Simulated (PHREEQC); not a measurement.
HF is added in steps, without added water, to 1 kg of water holding 0.01 mol/kgw H3AsO3, 0.00015 mol/kgw Ca(OH)2 and 0.0083 mol/kgw KBr, at 20 °C. The system is closed to oxygen. The system is closed to CO2. The run lets Fluorite, Portlandite, Arsenolite precipitate or redissolve, and no other solid.

Base run: PHREEQC, ion-association model, wateq4f.dat. Each further column changes one thing. The table gives F- (mol/kgw).

| HF added (mol) | base | KBr from 0.0083 to 0.00415 mol/kgw | 0.0008 mol/kgw LiOH added | H3AsO3 from 0.01 to 0.05 mol/kgw | no solid may form |
|---|---|---|---|---|---|
| 0 | 0 | 0 | 0 | 0 | 0 |
| 0.003125 | 0.00122 | 0.00120 | 0.00156 | 0.00123 | 0.00139 |
| 0.005625 | 0.00176 | 0.00173 | (withheld) | 0.00178 | (withheld) |
| 0.00875 | 0.00228 | 0.00224 | 0.00264 | 0.00230 | 0.00244 |
| 0.01125 | 0.00262 | 0.00258 | (withheld) | 0.00264 | (withheld) |
| 0.01438 | 0.00299 | 0.00294 | (withheld) | 0.00301 | 0.00315 |
| 0.01688 | 0.00324 | 0.00319 | 0.00361 | 0.00327 | (withheld) |
| 0.02 | 0.00353 | 0.00348 | 0.00390 | 0.00357 | (withheld) |

Problem. Some entries are withheld; supply them.

Solution. 
- 0.005625, 0.0008 mol/kgw LiOH added: 0.00211
- 0.005625, no solid may form: 0.00193
- 0.01125, 0.0008 mol/kgw LiOH added: 0.00298
- 0.01125, no solid may form: 0.00278
- 0.01438, 0.0008 mol/kgw LiOH added: 0.00335
- 0.01688, no solid may form: 0.00340
- 0.02, no solid may form: 0.00369

wateq4f.dat counts part of the HF as a dimer, H2F2, which phreeqc.dat doesn't know; its constant is uncertain. In at least one series the solution becomes supersaturated in solids that the run did not let form, among them Fluorite.
